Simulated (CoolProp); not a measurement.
A single-stage vapour-compression cycle with the fluid: evaporating at 279.15 K (dew point), condensing at 327.15 K (bubble point), superheat 0 K, subcooling 2 K, compressor efficiency 0.7, no pressure losses. The same conditions are run with several fluids, on thermodynamics alone (safety and materials aside).

Model: reference Helmholtz-energy equation of state of each fluid (R1234yf: Lemmon 2022; n-butane: Bücker 2006; R152A: Outcalt 1996; cis-2-butene: Lemmon 2005; diethyl ether: Thol 2014; R245fa: Akasaka 2015), in CoolProp.

| fluid | cooling COP | pressure ratio | discharge temperature (K) | refrigerating effect (kJ/kg) | volumetric capacity (kJ/m³) |
|---|---|---|---|---|---|
| R1234yf | 2.86 | 3.71 | 332.1 | 94.3 | 2020 |
| n-butane | 3.29 | 4.27 | 333.5 | 266 | 902 |
| R152A | 3.28 | 3.99 | 354.5 | 217 | 2220 |
| cis-2-butene | 3.43 | 4.49 | 345.9 | 307 | 858 |
| diethyl ether | 3.37 | 5.93 | 332.4 | 274 | 291 |
| R245fa | 3.30 | 5.59 | 334.1 | 140 | 583 |
